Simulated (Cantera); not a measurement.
## Thermodynamics of silicon oxide and oxynitride deposition, feed Si2H6 + CO2 + H2

Input: 1 mol Si2H6, a varied amount of CO2, 25 mol H2, at 94.0 Pa.

These are equilibrium values from Cantera (NASA tables, ideal gas, pure condensed phases), not measurements of a reactor. Candidate condensed phases: C, C6H6, C7H8, C8H18, H2O, Si, SiC, SiO2; 123 gas species. The feed counts by its element totals alone. Mutual solubility and eutectic melting of coexisting phases are not modelled. The tables hold silica as quartz up to 1696 K and as liquid above; real silica turns to tridymite and cristobalite and melts near 1996 K. Equilibrium is a limit: real reactors are often held back by kinetics, nucleation or transport.

Q: Map the stable condensed phases over T = 850, 900, 950, 1000, 1050, 1100, 1150, 1200, 1250, 1300, 1350 °C and n(CO2) in mol = 2.4, 3.1, 4.1, 5.4, 7, 9.2, 12, 16, 20, 27.

A: 
```
T in °C \ n(CO2) in mol
         2.4 3.1 4.1 5.4   7 9.2  12  16  20  27
   1350    A   A   A   A   A   A   A   A   A   A
   1300    A   A   A   A   A   A   A   A   A   A
   1250    A   A   A   A   A   A   A   A   A   A
   1200    A   A   A   A   A   A   A   A   A   A
   1150    B   A   A   A   A   A   A   A   A   A
   1100    B   B   A   A   A   A   A   A   A   A
   1050    B   B   A   A   A   A   A   A   A   A
   1000    B   B   A   A   A   A   A   A   A   A
    950    B   B   A   A   A   A   A   A   A   A
    900    C   D   A   A   A   A   A   A   A   A
    850    D   D   A   A   A   A   A   A   A   A
```
A: SiO2; B: SiC + SiO2; C: C + SiC + SiO2; D: C + SiO2.
